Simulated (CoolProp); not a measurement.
A single-stage vapour-compression cycle with the fluid: evaporating at 290.15 K (dew point), condensing at 340.15 K (bubble point), superheat 5 K, subcooling 8 K, compressor efficiency 0.85, no pressure losses. The same conditions are run with several fluids, on thermodynamics alone (safety and materials aside).

Model: reference Helmholtz-energy equation of state of each fluid (n-butane: Bücker 2006; CH2F2 (R32): Tillner-Roth 1997; neopentane: Lemmon 2006; hydrogen sulfide: Lemmon 2006; ammonia: Gao 2020; diethyl ether: Thol 2014), in CoolProp.

Problem. Rank n-butane, CH2F2 (R32), neopentane, hydrogen sulfide, ammonia, diethyl ether by cooling COP, highest first.

Solution. diethyl ether (4.24), n-butane (4.13), ammonia (4.07), neopentane (4.03), hydrogen sulfide (3.74), CH2F2 (R32) (3.51)

```csv
fluid,pressure ratio,discharge temperature (K),refrigerating effect (kJ/kg),volumetric capacity (kJ/m³)
n-butane,4.01,342.2,272,1290
CH2F2 (R32),3.38,385.6,207,7440
neopentane,4.15,340.1,218,888
hydrogen sulfide,3.03,403.0,340,9140
ammonia,3.97,416.5,1010,5980
diethyl ether,5.44,340.2,281,455
```

The compression ends wet for: neopentane; diethyl ether.
